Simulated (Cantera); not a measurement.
A perfectly stirred reactor is fed with 0.604 % C2H4, 0.416 % O2, 99.0 % N2, equivalence ratio 4.4, at 6.32 atm; it is held at 1425 K, and followed from long to short residence time.

Model: GRI-Mech 3.0 (53 species, 325 reactions), integrated in Cantera. GRI-Mech 3.0 was tuned for natural gas; its chemistry of ethylene as a main component is partial and can be far from experiment. GRI-Mech 3.0 stops at C3 and has no aromatics, soot or wall deposition, so with more carbon than oxygen in the feed, carbon stays in small species such as C2H2 where larger ones or solid carbon would form.

x: mole fraction; the columns are a selection and need not sum to one.

```tsv
τ (s)	x C2H4	x O2	x HO2	x C2H2	x H2	x NO	x O
12	7.59e-5	___	3.68e-9	0.00302	0.00477	1.58e-9	6.29e-11
3.9	9.66e-5	___	1.01e-8	0.00310	0.00453	2.96e-9	1.82e-10
1.3	0.000135	___	2.53e-8	0.00315	0.00444	4.89e-9	5.10e-10
0.41	0.000203	___	6.21e-8	0.00317	0.00440	7.92e-9	1.49e-9
0.13	0.000318	___	1.40e-7	0.00313	0.00435	1.29e-8	4.28e-9
0.044	0.000492	___	2.82e-7	0.00303	0.00427	2.11e-8	1.16e-8
0.014	0.000782	___	5.47e-7	0.00283	0.00412	3.63e-8	3.29e-8
0.0046	0.00122	___	9.88e-7	0.00251	0.00384	5.83e-8	9.03e-8
0.0015	0.00186	___	1.74e-6	0.00206	0.00337	8.22e-8	2.42e-7
```

### Question
What belongs in the gaps?

### Answer

- 12, x O2: 2.43e-5
- 3.9, x O2: 5.00e-5
- 1.3, x O2: 8.95e-5
- 0.41, x O2: 0.000153
- 0.13, x O2: 0.000251
- 0.044, x O2: 0.000387
- 0.014, x O2: 0.000596
- 0.0046, x O2: 0.000891
- 0.0015, x O2: 0.00131
